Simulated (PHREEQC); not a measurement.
Consider water at 25 °C with 0.29 mol NaHSO4, 0.0031 mol NH3 and 0.025 mol KCl per kg of water. Closed to the air; pH follows from the charge balance.

All values are PHREEQC results (ion-association model, phreeqc.dat), not measurements.

Question: Give the saturation index SI = log(IAP/K) of Sylvite (KCl), Halite (NaCl), before anything precipitates. Which could form?

Answer: Sylvite -4.52; Halite -4.08. All of them are undersaturated. (pH 1.09.)
